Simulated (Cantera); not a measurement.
Input: 1 mol C2F6, 0.95 mol Si, equilibrated at 2252 °C and 0.230 bar.

Cantera equilibrium calculation (NASA polynomials, part measured and part estimated; ideal gas, pure solids and liquids). Candidate condensed phases: C, Si, SiC; 23 gas species. The feed counts by its element totals alone. The tables' values for SiF3, C2F4 are old estimates; treat these amounts as uncertain. Gases not in the tables: C2F6 and larger saturated fluorocarbons. The numbers say what is thermodynamically allowed, not how fast it happens.

Base state: SiF4 0.498, CF2 0.251, CF4 0.125, F 0.107, CF3 0.0145, CF 0.00376, SiF3 0.00123, C2F2 2.84e-5 (mole fractions); condensed: C(graphite).

Problem. What changes in the equilibrium state with this change: Si from 0.95 to 0.014 mol?

Solution. 
```csv
species,before,after
CF2,0.251,0.436
CF4,0.125,0.378
F,0.107,0.141
SiF4,0.498,0.00619
CF3,0.0145,0.0332
SiF3,0.00123,1.16e-5
C2F4,2.37e-5,7.16e-5
C2F2,2.84e-5,4.94e-5
"C(graphite), mol",1.25,0.0735
```
The tables' values for C2F4, SiF3 are old estimates; treat these amounts as uncertain.

Problem. What changes in the equilibrium state with this change: temperature from 2252 °C to 1577 °C?

Solution. 
```csv
species,before,after
SiF4,0.498,0.632
CF4,0.125,0.363
CF2,0.251,0.00365
F,0.107,0.000563
CF3,0.0145,0.000655
CF,0.00376,1.17e-6
C2F2,2.84e-5,1.06e-8
SiF3,0.00123,7.79e-6
C2F4,2.37e-5,5.63e-7
"C(graphite), mol",1.25,1.45
```

Problem. What changes in the equilibrium state with this change: temperature from 2252 °C to 1827 °C?

Solution. 
```tsv
species	before	after
SiF4	0.498	0.620
CF4	0.125	0.340
CF2	0.251	0.0298
F	0.107	0.00644
CF3	0.0145	0.00355
CF	0.00376	4.78e-5
C2F2	2.84e-5	4.41e-7
C(graphite), mol	1.25	1.43
```
The tables' values for SiF3 are old estimates; treat these amounts as uncertain.
